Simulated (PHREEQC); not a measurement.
PHREEQC input (ion-association model, phreeqc.dat):

```
SOLUTION 1
  temp 3.6
  units mmol/kgw
  pH 7 charge
  F 15.086
  N(-3) 0.086
  P 0.098
  C(4) 1 CO2(g) -2
END
```

Output (species under 1e-12 mol/kgw left out):

```
Initial solution 1.

-----------------------------Solution composition------------------------------

	Elements           Molality       Moles

	C(4)              6.768e-04   6.768e-04  Equilibrium with CO2(g)
	F                 1.509e-02   1.509e-02
	N(-3)             8.600e-05   8.600e-05
	P                 9.800e-05   9.800e-05

----------------------------Description of solution----------------------------

                                       pH  =   2.472      Charge balance
                                       pe  =   4.000
    Specific Conductance (µS/cm,   4°C)  = 777
                        Density (g/cm³)  =   1.00016
                               Volume (L)  =   1.00018
                        Activity of water  =   1.000
                 Ionic strength (mol/kgw)  =   3.660e-03
                       Mass of water (kg)  =   1.000e+00
                 Total alkalinity (eq/kg)  =  -1.510e-02
                       Total CO2 (mol/kg)  =   6.768e-04
                       Temperature (°C)  =   3.60
                  Electrical balance (eq)  =  -1.830e-14
 Percent error, 100*(Cat-|An|)/(Cat+|An|)  =  -0.00
                               Iterations  =   8
                                  Total H  = 1.110281e+02
                                  Total O  = 5.550796e+01

----------------------------Distribution of species----------------------------

                                               Log       Log       Log    mole V
   Species          Molality    Activity  Molality  Activity     Gamma  cm³/mol

   H+              3.574e-03   3.371e-03    -2.447    -2.472    -0.025      0.00
   H2O             5.551e+01   9.997e-01     1.744    -0.000     0.000     18.02
C(4)          6.768e-04
   CO2             6.767e-04   6.773e-04    -3.170    -3.169     0.000     33.28
   HCO3-           6.267e-08   5.890e-08    -7.203    -7.230    -0.027     22.14
   (CO2)2          3.779e-09   3.782e-09    -8.423    -8.422     0.000     66.57
F             1.509e-02
   HF              1.138e-02   1.139e-02    -1.944    -1.944     0.000     11.11
   F-              3.467e-03   3.251e-03    -2.460    -2.488    -0.028     -1.99
   HF2-            1.206e-04   1.132e-04    -3.919    -3.946    -0.028     20.43
N(-3)         8.600e-05
   NH4+            8.600e-05   8.055e-05    -4.066    -4.094    -0.028     16.84
   NH3             2.657e-12   2.660e-12   -11.576   -11.575     0.000     22.86
P             9.800e-05
   H2PO4-          7.237e-05   6.802e-05    -4.140    -4.167    -0.027     33.66
   H3PO4           2.562e-05   2.565e-05    -4.591    -4.591     0.000     45.74
   HPO4-2          1.414e-09   1.101e-09    -8.850    -8.958    -0.109      7.08

------------------------------Saturation indices-------------------------------

  Phase               SI** log IAP   log K(276 K,   1 atm)

  CO2(g)           -2.00     -3.17   -1.17  CO2	 Pressure   0.0 atm, phi 1.000
  H2(g)           -12.97    -15.99   -3.03  H2
  H2O(g)           -2.10     -0.00    2.10  H2O
  NH3(g)          -13.86    -11.58    2.28  NH3
  O2(g)           -65.13    -67.83   -2.70  O2

**For a gas, SI = log10(fugacity). Fugacity = pressure * phi / 1 atm.
  For ideal gases, phi = 1.
```

This is a speciation only: nothing precipitates in the calculation. At this temperature some constants are extrapolated from 25 °C, and those without enthalpy data are left unchanged. Rows of some solids may be left out of the saturation table. The pe isn't typed and stays at its default of 4, so the indices of metals, sulfur and redox gases mean little. Solids whose constants lack an enthalpy keep their 25 °C log K in the table.
